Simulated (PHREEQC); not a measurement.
PHREEQC input (ion-association model, phreeqc.dat):

```
SOLUTION 1
  temp 20
  units mg/L
  pH 3.6
  pe 12.4
  Na 53.3 charge
  K 44.9
  Ca 281
  Mg 11.7
  Cl 177
  S(6) 676 as SO4
  B 0.0334
  Fe(3) 0.297
END
```

Output (species under 1e-12 mol/kgw left out):

```
Initial solution 1.

-----------------------------Solution composition------------------------------

	Elements           Molality       Moles

	B                 3.094e-06   3.094e-06
	Ca                7.020e-03   7.020e-03
	Cl                4.999e-03   4.999e-03
	Fe(3)             5.325e-06   5.325e-06
	K                 1.150e-03   1.150e-03
	Mg                4.818e-04   4.818e-04
	Na                2.564e-03   2.564e-03  Charge balance
	S(6)              7.046e-03   7.046e-03

----------------------------Description of solution----------------------------

                                       pH  =   3.600
                                       pe  =  12.400
    Specific Conductance (µS/cm,  20°C)  = 1663
                        Density (g/cm³)  =   0.99937
                               Volume (L)  =   1.00188
                        Activity of water  =   1.000
                 Ionic strength (mol/kgw)  =   2.688e-02
                       Mass of water (kg)  =   1.000e+00
                 Total alkalinity (eq/kg)  =  -3.686e-04
                       Temperature (°C)  =  20.00
                  Electrical balance (eq)  =   2.902e-11
 Percent error, 100*(Cat-|An|)/(Cat+|An|)  =   0.00
                               Iterations  =   8
                                  Total H  = 1.110128e+02
                                  Total O  = 5.553441e+01

----------------------------Distribution of species----------------------------

                                               Log       Log       Log    mole V
   Species          Molality    Activity  Molality  Activity     Gamma  cm³/mol

   H+              2.857e-04   2.512e-04    -3.544    -3.600    -0.056      0.00
   OH-             3.199e-11   2.724e-11   -10.495   -10.565    -0.070     -4.18
   H2O             5.551e+01   9.996e-01     1.744    -0.000     0.000     18.05
B             3.094e-06
   H3BO3           3.094e-06   3.113e-06    -5.510    -5.507     0.003     38.83
   H2BO3-          7.586e-12   6.499e-12   -11.120   -11.187    -0.067     (0)
Ca            7.020e-03
   Ca+2            5.516e-03   3.052e-03    -2.258    -2.515    -0.257    -17.84
   CaSO4           1.501e-03   1.510e-03    -2.824    -2.821     0.003      7.30
   CaHSO4+         2.717e-06   2.328e-06    -5.566    -5.633    -0.067     (0)
   CaOH+           2.353e-12   2.016e-12   -11.628   -11.696    -0.067     (0)
Cl            4.999e-03
   Cl-             4.999e-03   4.265e-03    -2.301    -2.370    -0.069     18.03
   FeCl+2          1.097e-08   6.006e-09    -7.960    -8.221    -0.261     (0)
   FeCl2+          1.563e-10   1.344e-10    -9.806    -9.871    -0.065     (0)
Fe(3)         5.325e-06
   FeOH+2          1.905e-06   1.044e-06    -5.720    -5.981    -0.261     (0)
   FeSO4+          1.804e-06   1.552e-06    -5.744    -5.809    -0.065     (0)
   Fe(OH)2+        1.315e-06   1.134e-06    -5.881    -5.945    -0.064     (0)
   Fe+3            1.745e-07   5.479e-08    -6.758    -7.261    -0.503     (0)
   Fe(SO4)2-       1.123e-07   9.618e-08    -6.950    -7.017    -0.067     (0)
   FeCl+2          1.097e-08   6.006e-09    -7.960    -8.221    -0.261     (0)
   FeHSO4+2        1.948e-09   1.050e-09    -8.710    -8.979    -0.269     (0)
   Fe(OH)3         4.629e-10   4.658e-10    -9.335    -9.332     0.003     (0)
   Fe2(OH)2+4      4.294e-10   3.617e-11    -9.367   -10.442    -1.075     (0)
   FeCl2+          1.563e-10   1.344e-10    -9.806    -9.871    -0.065     (0)
K             1.150e-03
   K+              1.129e-03   9.623e-04    -2.947    -3.017    -0.069      8.94
   KSO4-           2.074e-05   1.788e-05    -4.683    -4.748    -0.064     34.08
Mg            4.818e-04
   Mg+2            3.618e-04   2.032e-04    -3.441    -3.692    -0.251    -21.28
   MgSO4           1.200e-04   1.208e-04    -3.921    -3.918     0.003      5.63
   MgOH+           2.137e-12   1.855e-12   -11.670   -11.732    -0.061     (0)
Na            2.564e-03
   Na+             2.528e-03   2.173e-03    -2.597    -2.663    -0.066     -1.57
   NaSO4-          3.534e-05   3.047e-05    -4.452    -4.516    -0.064     15.01
S(6)          7.046e-03
   SO4-2           5.290e-03   2.890e-03    -2.277    -2.539    -0.263     14.27
   CaSO4           1.501e-03   1.510e-03    -2.824    -2.821     0.003      7.30
   MgSO4           1.200e-04   1.208e-04    -3.921    -3.918     0.003      5.63
   HSO4-           7.404e-05   6.343e-05    -4.131    -4.198    -0.067     40.03
   NaSO4-          3.534e-05   3.047e-05    -4.452    -4.516    -0.064     15.01
   KSO4-           2.074e-05   1.788e-05    -4.683    -4.748    -0.064     34.08
   CaHSO4+         2.717e-06   2.328e-06    -5.566    -5.633    -0.067     (0)
   FeSO4+          1.804e-06   1.552e-06    -5.744    -5.809    -0.065     (0)
   Fe(SO4)2-       1.123e-07   9.618e-08    -6.950    -7.017    -0.067     (0)
   FeHSO4+2        1.948e-09   1.050e-09    -8.710    -8.979    -0.269     (0)

------------------------------Saturation indices-------------------------------

  Phase               SI** log IAP   log K(293 K,   1 atm)

  Fe(OH)3(a)       -1.35      3.54    4.89  Fe(OH)3
  Goethite          4.36      3.54   -0.82  FeOOH
  Gypsum           -0.47     -5.05   -4.58  CaSO4:2H2O
  H2(g)           -32.04    -35.13   -3.09  H2
  H2O(g)           -1.63     -0.00    1.63  H2O
  Halite           -6.60     -5.03    1.57  NaCl
  Hematite         10.70      7.08   -3.62  Fe2O3
  Jarosite-K        0.54     -8.28   -8.82  KFe3(SO4)2(OH)6
  O2(g)           -20.91    -23.77   -2.85  O2
  Sylvite          -6.26     -5.39    0.87  KCl

**For a gas, SI = log10(fugacity). Fugacity = pressure * phi / 1 atm.
  For ideal gases, phi = 1.
```

Precipitation was switched off in this run. Examples of supersaturated solids here: Jarosite-K, Hematite (slow to form). Others may be too. Complexes and solids missing from the database can't appear. Rows of some solids may be left out of the saturation table.
